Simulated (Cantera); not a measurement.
Feed: 1 mol Al(CH3)3, a varied amount of N2O, 160 mol N2, held at 0.230 bar.

These are equilibrium values from Cantera (NASA tables, ideal gas, pure condensed phases), not measurements of a reactor. Candidate condensed phases: Al, AlN, Al2O3, C, C6H6, C7H8, C8H18, H2O; 148 gas species. The feed counts by its element totals alone. Mutual solubility and eutectic melting of coexisting phases are not modelled. Rates play no part.

Problem. What condenses at these points (T in °C, n(N2O) in mol): (1102, 6.2); (1002, 1.2); (1452, 8.1); (1152, 2.2); (1002, 3.2); (1052, 1.2); (1502, 3.2); (1252, 3.2)?

Solution. 
| T (°C) | n(N2O) in mol | condensed phases | Al condensed (%) |
|---|---|---|---|
| 1102 | 6.2 | Al2O3 | 100.0 |
| 1002 | 1.2 | AlN + Al2O3 + C | 100.0 |
| 1452 | 8.1 | Al2O3 | 100.0 |
| 1152 | 2.2 | AlN + C | 100.0 |
| 1002 | 3.2 | Al2O3 + C | 100.0 |
| 1052 | 1.2 | AlN + Al2O3 + C | 100.0 |
| 1502 | 3.2 | AlN + Al2O3 | 100.0 |
| 1252 | 3.2 | AlN + Al2O3 | 100.0 |
